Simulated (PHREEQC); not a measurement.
PHREEQC input (Pitzer model, pitzer.dat):

```
SOLUTION 1
  temp 25
  units mol/kgw
  pH 7 charge
  Cl 0.99
  Na 0.7512
  S(6) 0.0056
  Li 0.25
END
```

Output (species under 1e-10 mol/kgw left out):

```
Initial solution 1.

-----------------------------Solution composition------------------------------

	Elements           Molality       Moles

	Cl                9.900e-01   9.900e-01
	Li                2.500e-01   2.500e-01
	Na                7.512e-01   7.512e-01
	S(6)              5.600e-03   5.600e-03

----------------------------Description of solution----------------------------

                                       pH  =   6.877      Charge balance
                                       pe  =   4.000
    Specific Conductance (µS/cm,  25°C)  = 77753
                        Density (g/cm³)  =   1.03248
                               Volume (L)  =   1.02146
                        Activity of water  =   0.966
                 Ionic strength (mol/kgw)  =   1.007e+00
                       Mass of water (kg)  =   1.000e+00
                 Total alkalinity (eq/kg)  =   5.513e-16
                       Temperature (°C)  =  25.00
                  Electrical balance (eq)  =  -1.525e-11
 Percent error, 100*(Cat-|An|)/(Cat+|An|)  =  -0.00
                               Iterations  =   9
                         Gamma iterations  =   4
                      Osmotic coefficient  =   0.95425
                         Density of water  =   0.99704
                                  Total H  = 1.110124e+02
                                  Total O  = 5.552862e+01

----------------------------Distribution of species----------------------------

                                                    MacInnes  MacInnes
                                MacInnes       Log       Log       Log    mole V
   Species          Molality    Activity  Molality  Activity     Gamma  cm³/mol

   OH-             1.472e-07   7.360e-08    -6.832    -7.133    -0.301     -2.09
   H+              1.382e-07   1.329e-07    -6.859    -6.877    -0.017      0.00
   H2O             5.551e+01   9.663e-01     1.744    -0.015     0.000     18.07
Cl            9.900e-01
   Cl-             9.900e-01   5.979e-01    -0.004    -0.223    -0.219     18.95
Li            2.500e-01
   Li+             2.500e-01   2.194e-01    -0.602    -0.659    -0.057     -0.57
Na            7.512e-01
   Na+             7.512e-01   5.569e-01    -0.124    -0.254    -0.130     -0.30
S(6)          5.600e-03
   SO4-2           5.600e-03   3.750e-04    -2.252    -3.426    -1.174     19.27
   HSO4-           8.952e-09   4.747e-09    -8.048    -8.324    -0.275     41.11

------------------------------Saturation indices-------------------------------

  Phase               SI** log IAP   log K(298 K,   1 atm)

  H2O(g)           -1.52     -0.01    1.50  H2O
  Halite           -2.06     -0.48    1.58  NaCl
  Mirabilite       -2.84     -4.08   -1.24  Na2SO4:10H2O
  Thenardite       -3.63     -3.93   -0.30  Na2SO4

**For a gas, SI = log10(fugacity). Fugacity = pressure * phi / 1 atm.
  For ideal gases, phi = 1.
```

This is a speciation only: nothing precipitates in the calculation. Rows of some solids may be left out of the saturation table. The pe isn't typed and stays at its default of 4, so the indices of metals, sulfur and redox gases mean little.
